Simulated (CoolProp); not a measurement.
The fluid at 401.84 K and 0.338 MPa expands adiabatically to 0.0237 MPa with isentropic efficiency 0.7. The same conditions are run with several fluids, on thermodynamics alone (safety and materials aside).

The numbers come from the reference Helmholtz-energy equation of state of each fluid (methanol: de Reuck 1993; CHF3 (R23): Penoncello 2003; trans-2-butene: Lemmon 2005; CH2F2 (R32): Tillner-Roth 1997; R22: Kamei 1995) in CoolProp.

```csv
fluid,work (kJ/kg),final temperature (K),final phase,final density (kg/m³)
methanol,155,304.7,"two-phase, vapour fraction 0.990",0.312
CHF3 (R23),73.0,310.1,gas,0.645
trans-2-butene,97.7,345.2,gas,0.465
CH2F2 (R32),94.2,294.6,gas,0.505
R22,59.7,315.7,gas,0.783
```
